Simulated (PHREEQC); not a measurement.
0.5 mol of Chalcedony (SiO2) is brought to equilibrium with 1 kg of water holding 2.6 mmol/kgw HCl, with rising amounts of Pb(NO3)2, at 25 °C. Oxygen alone is held at its pressure in air (log pO2 = -0.68). The system is closed to CO2. Solids allowed: Chalcedony, Pb(OH)2. Others were left out.

All values are PHREEQC results (ion-association model, phreeqc.dat), not measurements.

```tsv
Pb(NO3)2 added (mol)	pH	dissolved Si (mol/kgw)	PbNO3+ (mol/kgw)
0	2.61	0.000281	0
0.0208	2.66	0.000277	0.00392
0.0417	2.67	0.000273	0.0112
0.0625	2.68	0.000270	0.0203
0.0833	2.68	0.000267	0.0306
0.104	2.69	0.000264	0.0418
0.146	2.69	0.000259	0.0670
0.167	2.69	0.000256	0.0807
0.188	2.70	0.000254	0.0950
0.208	2.70	0.000251	0.109
0.229	2.70	0.000249	0.124
0.25	2.70	0.000247	0.140
```

Species that the database lacks are ignored.
